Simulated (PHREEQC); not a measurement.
PHREEQC input (ion-association model, phreeqc.dat):

```
SOLUTION 1
  temp 20
  units mol/kgw
  pH 7 charge
  C(4) 0.0225
  Na 0.1395
  P 0.0315
END
```

Output (species under 1e-12 mol/kgw left out):

```
Initial solution 1.

-----------------------------Solution composition------------------------------

	Elements           Molality       Moles

	C(4)              2.250e-02   2.250e-02
	Na                1.395e-01   1.395e-01
	P                 3.150e-02   3.150e-02

----------------------------Description of solution----------------------------

                                       pH  =  11.998      Charge balance
                                       pe  =   4.000
    Specific Conductance (µS/cm,  20°C)  = 9555
                        Density (g/cm³)  =   1.00648
                               Volume (L)  =   1.00124
                        Activity of water  =   0.997
                 Ionic strength (mol/kgw)  =   2.197e-01
                       Mass of water (kg)  =   1.000e+00
                 Total alkalinity (eq/kg)  =   1.080e-01
                       Total CO2 (mol/kg)  =   2.250e-02
                       Temperature (°C)  =  20.00
                  Electrical balance (eq)  =   1.665e-16
 Percent error, 100*(Cat-|An|)/(Cat+|An|)  =   0.00
                               Iterations  =  11
                                  Total H  = 1.110318e+02
                                  Total O  = 5.570940e+01

----------------------------Distribution of species----------------------------

                                               Log       Log       Log    mole V
   Species          Molality    Activity  Molality  Activity     Gamma  cm³/mol

   OH-             9.687e-03   6.792e-03    -2.014    -2.168    -0.154     -3.70
   H+              1.263e-12   1.005e-12   -11.899   -11.998    -0.100      0.00
   H2O             5.551e+01   9.967e-01     1.744    -0.001     0.000     18.05
C(4)          2.250e-02
   CO3-2           1.423e-02   4.313e-03    -1.847    -2.365    -0.518     -4.00
   NaCO3-          8.129e-03   6.053e-03    -2.090    -2.218    -0.128     -0.14
   HCO3-           1.386e-04   1.029e-04    -3.858    -3.988    -0.130     25.21
   NaHCO3          5.514e-06   5.800e-06    -5.259    -5.237     0.022      1.80
   CO2             2.375e-10   2.498e-10    -9.624    -9.602     0.022     34.19
Na            1.395e-01
   Na+             1.307e-01   9.740e-02    -0.884    -1.011    -0.128     -1.17
   NaCO3-          8.129e-03   6.053e-03    -2.090    -2.218    -0.128     -0.14
   NaHPO4-         6.612e-04   4.906e-04    -3.180    -3.309    -0.130     48.26
   NaHCO3          5.514e-06   5.800e-06    -5.259    -5.237     0.022      1.80
P             3.150e-02
   PO4-3           2.196e-02   1.047e-03    -1.658    -2.980    -1.322    -19.47
   HPO4-2          8.881e-03   2.583e-03    -2.052    -2.588    -0.536      8.43
   NaHPO4-         6.612e-04   4.906e-04    -3.180    -3.309    -0.130     48.26
   H2PO4-          5.795e-08   4.300e-08    -7.237    -7.367    -0.130     33.94

------------------------------Saturation indices-------------------------------

  Phase               SI** log IAP   log K(293 K,   1 atm)

  CO2(g)           -8.20     -9.60   -1.41  CO2
  H2(g)           -32.04    -35.12   -3.09  H2
  H2O(g)           -1.64     -0.00    1.63  H2O
  O2(g)           -20.92    -23.78   -2.85  O2

**For a gas, SI = log10(fugacity). Fugacity = pressure * phi / 1 atm.
  For ideal gases, phi = 1.
```

This is a speciation only: nothing precipitates in the calculation. Rows of some solids may be left out of the saturation table. The pe isn't typed and stays at its default of 4, so the indices of metals, sulfur and redox gases mean little.
